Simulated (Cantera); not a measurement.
Cantera run:

```python
import numpy as np
import cantera as ct

gas_names = """
    C CH CH2 CH3 CH2OH CH3O CH4 CH3OH CN CO CO2 COOH C2 C2H CHCO,ketyl C2H2,acetylene C2H2,vinylidene
    CH2CO,ketene C2H3,vinyl CH3CN CH3CO,acetyl C2H4 C2H4O,ethylen CH3CHO,ethanal CH3COOH (HCOOH)2 C2H5
    C2H6 CH3OCH3 C2H5OH CCN CNC C2N2 C2O C3 C3H3,propargyl C3H4,allene C3H4,propyne C3H4,cyclo-
    C3H5,allyl C3H6,propylene C3H6,cyclo- C3H6O C3H7,n-propyl C3H7,i-propyl C3H8 C3H8O,1propanol
    C3H8O,2propanol C3O2 C4 C4H2 C4H4,1,3-cyclo- C4H6,butadiene C4H6,2-butyne C4H6,cyclo- C4H8,1-butene
    C4H8,cis2-buten C4H8,tr2-butene C4H8,isobutene C4H8,cyclo- (CH3COOH)2 C4H9,n-butyl C4H9,i-butyl
    C4H9,s-butyl C4H9,t-butyl C4H10,isobutane C4H10,n-butane C4N2 C5 C5H6,1,3cyclo- C5H8,cyclo-
    C5H10,1-pentene C5H10,cyclo- C5H11,pentyl C5H11,t-pentyl C5H12,n-pentane C5H12,i-pentane
    CH3C(CH3)2CH3 C6H2 C6H5,phenyl C6H5O,phenoxy C6H6 C6H5OH,phenol C6H10,cyclo- C6H12,1-hexene
    C6H12,cyclo- C6H13,n-hexyl C7H7,benzyl C7H8 C7H8O,cresol C7H14,1-heptene C7H15,n-heptyl
    C7H16,n-heptane C8H8,styrene C8H10,ethylbenz C8H16,1-octene C8H17,n-octyl C8H18,isooctane
    C8H18,n-octane C9H19,n-nonyl C10H8,naphthale C10H21,n-decyl C12H9,o-bipheny C12H10,bipheny Cu CuO
    Cu2 H HCN HCO HCCN HNC HNCO HNO HNO2 HNO3 HO2 H2 HCHO,formaldehy HCOOH H2O H2O2 N NCO NH NH2 NH3
    NH2OH NO NO2 NO3 N2 N2H2 N2H4 N2O O OH O2 O3
""".split()
cond_names = """
    C(gr) C6H6(L) C7H8(L) C8H18(L),n-octa Cu(cr) Cu(L) CuO(s) CuO2H2(s) Cu2O(s) Cu2O(L) H2O(s) H2O(L)
""".split()


def load(file, names, dense=False):
    # The tables refer to 1 bar. Condensed volumes are neglected.
    table = {s.name: s for s in ct.Species.list_from_file(file)}
    out = []
    for n in names:
        d = dict(table[n].input_data)
        d["thermo"] = dict(d["thermo"], **{"reference-pressure": 1e5})
        if dense:
            d["equation-of-state"] = {"model": "constant-volume", "density": "1e6 g/cm^3"}
        out.append(ct.Species.from_dict(d))
    return out


gas = ct.Solution(thermo="ideal-gas", species=load("nasa_gas.yaml", gas_names))
cond = {s.name: ct.Solution(thermo="fixed-stoichiometry", species=[s], name=s.name)
        for s in load("nasa_condensed.yaml", cond_names, dense=True)}
atoms = {
    'CuO': {'Cu': 1, 'O': 1},
    'CO': {'C': 1, 'O': 1},
    'H2': {'H': 2},
    'C': {'C': 1},
    'N2': {'N': 2},
}
top_T = {'C(gr)': 4500, 'CuO(s)': 1390}  # K; cautious upper limits of use, not melting points


def equilibrate(T, P, feed):
    n = {}
    for name, mol in feed.items():
        for a, k in atoms[name].items():
            n[a] = n.get(a, 0.0) + k * mol
    gas.TPX = T, P, n
    mass = sum(n.values()) * gas.mean_molecular_weight
    gas.equilibrate("TP")
    valid = [c for c in cond.values() if c.min_temp <= T <= top_T.get(c.name, c.max_temp)]
    mix = ct.Mixture([(gas, mass / gas.mean_molecular_weight)] + [(c, 0.0) for c in valid])
    mix.T, mix.P = T, P
    mix.equilibrate("TP", solver="vcs", rtol=1e-11, max_steps=5000)
    return mix


results = []
feed = {'CuO': 1, 'CO': 5.8, 'H2': 1.1, 'C': 0.89, 'N2': 0.0046}  # mol
P = 1000  # Pa
for T in [998, 1198, 1398, 1598, 1798, 1998, 2198, 2398, 2598]:
    mix = equilibrate(T, P, feed)
    results.append((T, P, feed, dict(zip(mix.species_names, mix.species_moles))))

top = {s: max(r[3][s] / sum(r[3][g] for g in gas_names) for r in results) for s in gas_names}
cols = sorted((s for s in top if top[s] > 0.0001), key=lambda s: -top[s])[:8]
seen = [c for c in cond_names if any(r[3].get(c, 0) > 1e-12 for r in results)]
print("log10 of partial pressures in bar; condensed amounts in mol")
print(f"{'T/K':>10s}" + "".join(f"{s[:9]:>10s}" for s in cols + seen))
for T, P, feed, n in results:
    ng = sum(n[g] for g in gas_names)
    print(f"{T:10.4g}" + "".join(f"{np.log10(max(n[s] / ng * P / 1e5, 1e-99)):10.3f}" for s in cols)
          + "".join(f"{n.get(c, 0):10.4g}" for c in seen))
```

Result:

```
log10 of partial pressures in bar; condensed amounts in mol
       T/K        CO        H2        Cu         H       CO2       H2O        OH         O    Cu(cr)     Cu(L)
       998    -2.073    -2.855   -10.842   -10.095    -3.897    -4.840   -14.742   -21.899         1         0
      1198    -2.072    -2.858    -7.935    -8.150    -3.938    -4.589   -11.983   -17.264         1         0
      1398    -2.072    -2.862    -5.887    -6.756    -3.981    -4.436   -10.035   -13.970         0     0.999
      1598    -2.073    -2.867    -4.413    -5.707    -4.023    -4.340    -8.590   -11.511         0    0.9697
      1798    -2.095    -2.893    -3.276    -4.900    -4.080    -4.298    -7.487    -9.604         0    0.5626
      1998    -2.124    -2.932    -2.946    -4.261    -4.138    -4.286    -6.617    -8.081         0         0
      2198    -2.127    -2.961    -2.949    -3.735    -4.160    -4.273    -5.903    -6.833         0         0
      2398    -2.133    -3.032    -2.955    -3.319    -4.179    -4.307    -5.330    -5.790         0         0
      2598    -2.145    -3.182    -2.967    -3.010    -4.227    -4.453    -4.919    -4.936         0         0
```

Cantera equilibrium calculation (NASA polynomials, part measured and part estimated; ideal gas, pure solids and liquids).
